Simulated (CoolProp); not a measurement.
A single-stage vapour-compression cycle with R1234yf: evaporating at 206.15 K (dew point), condensing at 228.15 K (bubble point), superheat 5 K, subcooling 0 K, compressor efficiency 0.6, no pressure losses. Each further row changes one setting.

Values from CoolProp's reference Helmholtz-energy equation of state, Lemmon 2022.

```json
[
 {"case": "as stated", "cooling COP": "5.18", "pressure ratio": "3.57", "discharge temperature (K)": "257.1", "refrigerating effect (kJ/kg)": "178", "volumetric capacity (kJ/m³)": "158"},
 {"case": "evaporating temperature 211.15 K", "cooling COP": "6.99", "pressure ratio": "2.60", "discharge temperature (K)": "251.0", "refrigerating effect (kJ/kg)": "181", "volumetric capacity (kJ/m³)": "217"},
 {"case": "condensing temperature 223.15 K", "cooling COP": "6.82", "pressure ratio": "2.74", "discharge temperature (K)": "247.6", "refrigerating effect (kJ/kg)": "183", "volumetric capacity (kJ/m³)": "163"},
 {"case": "subcooling 5 K", "cooling COP": "5.35", "pressure ratio": "3.57", "discharge temperature (K)": "257.1", "refrigerating effect (kJ/kg)": "183", "volumetric capacity (kJ/m³)": "163"},
 {"case": "superheat 15 K", "cooling COP": "5.14", "pressure ratio": "3.57", "discharge temperature (K)": "267.8", "refrigerating effect (kJ/kg)": "185", "volumetric capacity (kJ/m³)": "157"},
 {"case": "compressor efficiency 0.5", "cooling COP": "4.31", "pressure ratio": "3.57", "discharge temperature (K)": "265.4", "refrigerating effect (kJ/kg)": "178", "volumetric capacity (kJ/m³)": "158"}
]
```
